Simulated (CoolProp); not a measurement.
The fluid at 440.36 K and 0.211 MPa is throttled through a valve to 0.113 MPa with no heat exchange. The same conditions are run with several fluids, on thermodynamics alone (safety and materials aside).

Computed with CoolProp (reference Helmholtz-energy equation of state of each fluid (isopentane: Lemmon 2006; dimethyl carbonate: Zhou 2011; n-hexane: Thol 2019; hydrogen sulfide: Lemmon 2006; tetrahydrofuran: Fiedler 2023)).

```json
[
 {"fluid": "isopentane", "temperature change (K)": "(withheld)", "final density (kg/m³)": "2.26"},
 {"fluid": "dimethyl carbonate", "temperature change (K)": "(withheld)", "final density (kg/m³)": "2.84"},
 {"fluid": "n-hexane", "temperature change (K)": "-1.2", "final density (kg/m³)": "(withheld)"},
 {"fluid": "hydrogen sulfide", "temperature change (K)": "(withheld)", "final density (kg/m³)": "(withheld)"},
 {"fluid": "tetrahydrofuran", "temperature change (K)": "-1.2", "final density (kg/m³)": "2.26"}
]
```

Q: Complete the blanks.

A: 
- isopentane, temperature change (K): -0.9
- dimethyl carbonate, temperature change (K): -1.3
- n-hexane, final density (kg/m³): 2.73
- hydrogen sulfide, temperature change (K): -0.7
- hydrogen sulfide, final density (kg/m³): 1.06
